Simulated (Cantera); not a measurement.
Dilute partial oxidation

A perfectly stirred reactor is fed with 1.08 % C2H6, 0.629 % O2, 98.3 % N2, equivalence ratio 6.0, at 10.0 bar; it is held at 925 K, and followed from long to short residence time.

Detailed kinetics in Cantera: GRI-Mech 3.0 (53 species, 325 reactions). GRI-Mech 3.0 stops at C3 and has no aromatics, soot or wall deposition, so with more carbon than oxygen in the feed, carbon stays in small species such as C2H2 where larger ones or solid carbon would form.

| τ (s) | x C2H6 | x O2 | x CH3 | x CH2O | x CO | x C2H4 |
|---|---|---|---|---|---|---|
| 1.4 | 0.00366 | 0.000146 | 1.21e-7 | 0.000148 | 0.00325 | 0.00431 |
| 0.85 | 0.00384 | 0.000196 | 1.42e-7 | 0.000173 | 0.00321 | 0.00426 |
| 0.50 | 0.00404 | 0.000275 | 1.61e-7 | 0.000197 | 0.00310 | 0.00424 |
| 0.29 | 0.00426 | 0.000406 | 1.70e-7 | 0.000213 | 0.00288 | 0.00426 |
| 0.17 | 0.00451 | 0.000651 | 1.51e-7 | 0.000206 | 0.00250 | 0.00434 |
| 0.099 | 0.0108 | 0.00629 | 1.67e-10 | 6.01e-9 | 5.54e-11 | 2.02e-7 |
| 0.058 | 0.0108 | 0.00629 | 1.72e-10 | 2.36e-9 | 9.39e-12 | 7.48e-8 |
| 0.034 | 0.0108 | 0.00629 | 1.75e-10 | 9.24e-10 | 1.68e-12 | 3.38e-8 |
| 0.020 | 0.0108 | 0.00629 | 1.76e-10 | 3.72e-10 | <1e-12 | 1.75e-8 |
| 0.012 | 0.0108 | 0.00629 | 1.76e-10 | 1.61e-10 | <1e-12 | 9.94e-9 |
| 0.0068 | 0.0108 | 0.00629 | 1.74e-10 | 6.73e-11 | <1e-12 | 5.42e-9 |
x: mole fraction; the columns are a selection and need not sum to one.
